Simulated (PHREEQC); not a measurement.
Part of a PHREEQC output (ion-association model, wateq4f.dat) (species under 1e-09 mol/kgw left out):

```
Initial solution 1.

-----------------------------Solution composition------------------------------

	Elements           Molality       Moles

	Cl                3.100e-04   3.100e-04
	Cu(2)             3.600e-02   3.600e-02
	N(5)              7.200e-02   7.200e-02
	Na                3.100e-04   3.100e-04
	S(6)              7.800e-02   7.800e-02

----------------------------Description of solution----------------------------

                                       pH  =   1.063      Charge balance
                                       pe  =   4.000
                        Activity of water  =   0.995
                 Ionic strength (mol/kgw)  =   2.095e-01
                       Mass of water (kg)  =   1.000e+00
                 Total alkalinity (eq/kg)  =  -1.560e-01
                       Temperature (°C)  =   5.00
                  Electrical balance (eq)  =  -1.614e-11
 Percent error, 100*(Cat-|An|)/(Cat+|An|)  =  -0.00
                               Iterations  =   7
                                  Total H  = 1.111684e+02
                                  Total O  = 5.603422e+01

----------------------------Distribution of species----------------------------

                                               Log       Log       Log    mole V
   Species          Molality    Activity  Molality  Activity     Gamma  cm³/mol

   H+              1.081e-01   8.655e-02    -0.966    -1.063    -0.097      0.00
   H2O             5.551e+01   9.951e-01     1.744    -0.002     0.000     18.02
Cl            3.100e-04
   Cl-             3.074e-04   2.199e-04    -3.512    -3.658    -0.146     (0)
   CuCl+           2.555e-06   1.844e-06    -5.593    -5.734    -0.142     (0)
Cu(2)         3.600e-02
   Cu+2            2.674e-02   8.899e-03    -1.573    -2.051    -0.478     (0)
   CuSO4           9.254e-03   9.711e-03    -2.034    -2.013     0.021     (0)
   CuCl+           2.555e-06   1.844e-06    -5.593    -5.734    -0.142     (0)
   CuOH+           1.418e-09   1.023e-09    -8.848    -8.990    -0.142     (0)
N(5)          7.200e-02
   NO3-            7.200e-02   5.023e-02    -1.143    -1.299    -0.156     (0)
Na            3.100e-04
   Na+             3.018e-04   2.258e-04    -3.520    -3.646    -0.126     (0)
   NaSO4-          8.171e-06   6.122e-06    -5.088    -5.213    -0.125     (0)
S(6)          7.800e-02
   HSO4-           4.788e-02   3.505e-02    -1.320    -1.455    -0.135     (0)
   SO4-2           2.086e-02   6.198e-03    -1.681    -2.208    -0.527     (0)
   CuSO4           9.254e-03   9.711e-03    -2.034    -2.013     0.021     (0)
   NaSO4-          8.171e-06   6.122e-06    -5.088    -5.213    -0.125     (0)

------------------------------Saturation indices-------------------------------

  Phase               SI** log IAP   log K(278 K,   1 atm)

  Antlerite       -12.41     -4.12    8.29  Cu3(OH)4SO4
  Atacamite       -12.90     -4.58    8.33  Cu2(OH)3Cl
  Brochantite     -19.39     -4.05   15.34  Cu4(OH)6SO4
  Chalcanthite     -1.55     -4.27   -2.72  CuSO4:5H2O
  Cu(OH)2          -9.37      0.07    9.44  Cu(OH)2
  Cu2(OH)3NO3     -12.37     -2.22   10.15  Cu2(OH)3NO3
  CuOCuSO4        -17.59     -4.19   13.40  CuO:CuSO4
  CuSO4            -8.22     -4.26    3.97  CuSO4
  H2(g)           -10.13    -13.18   -3.06  H2
  H2O(g)           -2.07     -0.00    2.06  H2O
  Halite           -8.84     -7.30    1.53  NaCl
  Langite         -22.93     -4.05   18.88  Cu4(OH)6SO4:H2O
  Melanothallite  -13.75     -9.37    4.38  CuCl2
  Mirabilite       -7.41     -9.52   -2.11  Na2SO4:10H2O
  O2(g)           -70.22    -72.94   -2.71  O2
  Tenorite         -8.35      0.07    8.42  CuO
  Thenardite       -9.35     -9.50   -0.15  Na2SO4

**For a gas, SI = log10(fugacity). Fugacity = pressure * phi / 1 atm.
  For ideal gases, phi = 1.
```

What share of the Cu does its main species hold, and what mean charge does dissolved Cu carry?

Cu+2 holds 74 % of the Cu; over all its species the charge per Cu is 1.49.

Precipitation was switched off in this run. At this temperature some constants are extrapolated from 25 °C, and those without enthalpy data are left unchanged. Rows of some solids may be left out of the saturation table. The pe isn't typed and stays at its default of 4, so the indices of metals, sulfur and redox gases mean little. Solids whose constants lack an enthalpy keep their 25 °C log K in the table.
